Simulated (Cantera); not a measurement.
A closed system holds: 1 mol Si(CH3)4, 0.42 mol HCl, a varied amount of H2, equilibrated at 133 Pa.

Cantera equilibrium calculation (NASA polynomials, part measured and part estimated; ideal gas, pure solids and liquids). Candidate condensed phases: C, C6H6, C7H8, C8H18, Si, SiC; 109 gas species. The tables' values for SiCl3 are old estimates. The numbers say what is thermodynamically allowed, not how fast it happens.

Task: What condenses at these points (T in K, n(H2) in mol): (2098, 18); (2098, 390); (1348, 140); (2548, 200); (2248, 200); (1198, 550)?

Result: 
```tsv
T (K)	n(H2) in mol	condensed phases	Si condensed (%)
2098	18	C + SiC	76.9
2098	390	C	0.0
1348	140	C + SiC	100.0
2548	200	gas only	0.0
2248	200	C	0.0
1198	550	C + SiC	100.0
```
